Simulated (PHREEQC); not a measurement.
## Buffer with mixed reagents

Solution A (0.035 mol/kgw KH2PO4, 0.00012 mol/kgw KOH and 0.048 mol/kgw NaCl) is mixed with solution B (0.2 mol/kgw (CH3)4NF and 4e-05 mol/kgw Na2S) at 20 °C; shares are by mass of water, 1 kg in all. The system is closed to oxygen. No CO2 enters from the air. The run lets Halite, Sylvite precipitate or redissolve, and no other solid.

The series has 21 steps of share of solution B, from 0 to 1.

Computed with PHREEQC (ion-association model, phreeqc.dat).

Task: Between which two steps does the pH jump most, and from what to what?

Result: Between share of solution B = 0.95 and 1: from 6.13 to 9.62.

(CH3)4N+ isn't in the database: it is added as a free cation with an ion size of 4 Å.
